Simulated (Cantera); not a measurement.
A closed system holds: 1 mol c-C4F8, 4.9 mol H2, 0.048 mol HCl, equilibrated at 1373.15 K and 66.0 Pa.

Equilibrium computed with Cantera from the NASA thermochemical tables; the gas is ideal and each condensed phase is pure. Candidate condensed phases: C, C6H6, C7H8, C8H18; 118 gas species. The feed counts by its element totals alone. Rates play no part.

Base state: HF 0.894, H2 0.101, HCl 0.00536, H 4.12e-5 (mole fractions); condensed: C(graphite).

### Question
What changes in the equilibrium state with this change: c-C4F8 replaced by CHF3?

### Answer
| species | before | after |
|---|---|---|
| H2 | 0.101 | 0.561 |
| HF | 0.894 | 0.432 |
| HCl | 0.00536 | 0.00691 |
| H | 4.12e-5 | 9.73e-5 |
| C(graphite), mol | 4.00 | 1.000 |

### Question
What changes in the equilibrium state with this change: temperature from 1373.15 K to 1973 K?

### Answer
```csv
species,before,after
HF,0.894,0.887
H2,0.101,0.0921
H,4.12e-5,0.0159
F,3.70e-9,5.65e-5
C2H2 (acetylene),1.74e-7,5.90e-5
"C(graphite), mol",4.00,4.00
```
